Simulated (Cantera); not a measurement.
Source: NASA polynomial tables (part measured, part estimated), evaluated in Cantera. Values are per mole of reaction as written; species without (g) are pure solids or liquids, kept so even where they would boil at 1 bar.

NH3(g) + O3(g) + Cr = CrN + 3 OH(g)

| T (K) | ΔH° (kJ) | ΔS° (J/K) | ΔG° (kJ) | log10 K |
|---|---|---|---|---|
| 523 | ___ | ___ | ___ | ___ |
| 623 | ___ | ___ | ___ | ___ |
| 723 | -85.5 | 155.2 | -197.7 | 14.28 |
| 823 | ___ | ___ | ___ | ___ |
| 923 | -84.2 | 156.8 | -228.9 | 12.96 |
| 1023 | -84.0 | 157.0 | -244.6 | 12.49 |
| 1123 | -84.0 | 157.0 | -260.3 | 12.11 |
| 1223 | ___ | ___ | ___ | ___ |
| 1323 | -84.6 | 156.6 | -291.7 | 11.52 |
| 1423 | -85.2 | 156.1 | -307.3 | 11.28 |

Some entries are withheld; supply them.


- 523, ΔH° (kJ): -88.4
- 523, ΔS° (J/K): 150.5
- 523, ΔG° (kJ): -167.1
- 523, log10 K: 16.69
- 623, ΔH° (kJ): -86.7
- 623, ΔS° (J/K): 153.4
- 623, ΔG° (kJ): -182.3
- 623, log10 K: 15.28
- 823, ΔH° (kJ): -84.7
- 823, ΔS° (J/K): 156.2
- 823, ΔG° (kJ): -213.3
- 823, log10 K: 13.54
- 1223, ΔH° (kJ): -84.2
- 1223, ΔS° (J/K): 156.9
- 1223, ΔG° (kJ): -276.0
- 1223, log10 K: 11.79
